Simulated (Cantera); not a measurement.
A perfectly stirred reactor is fed with 10.1 % C2H4, 18.9 % O2, 71.0 % N2, equivalence ratio 1.6, at 750 Torr; it is adiabatic with a 600 K inlet, and is followed from long to short residence time, starting on the burning branch (τ in s: 0.19, 0.076, 0.03, 0.012, 0.0049, 0.0019, 0.00078, 0.00031, 0.00012, 4.9e-05, 2e-05, 7.9e-06, 3.2e-06).

Model: GRI-Mech 3.0 (53 species, 325 reactions), integrated in Cantera. GRI-Mech 3.0 was tuned for natural gas; its chemistry of ethylene as a main component is partial and can be far from experiment.

One state of this run: T (K) = 2255; x C2H4 = 7.27e-5; x O2 = 0.00132; x NO2 = 5.75e-9; x H = 0.0110; x O = 0.000397; x C2H6 = 2.20e-9. x: mole fraction; the columns are a selection and need not sum to one.

Q: Which value of τ (s) does it belong to?
A. 7.9e-6
B. 0.00012
C. 0.00078
D. 3.2e-6

A: C, 0.00078
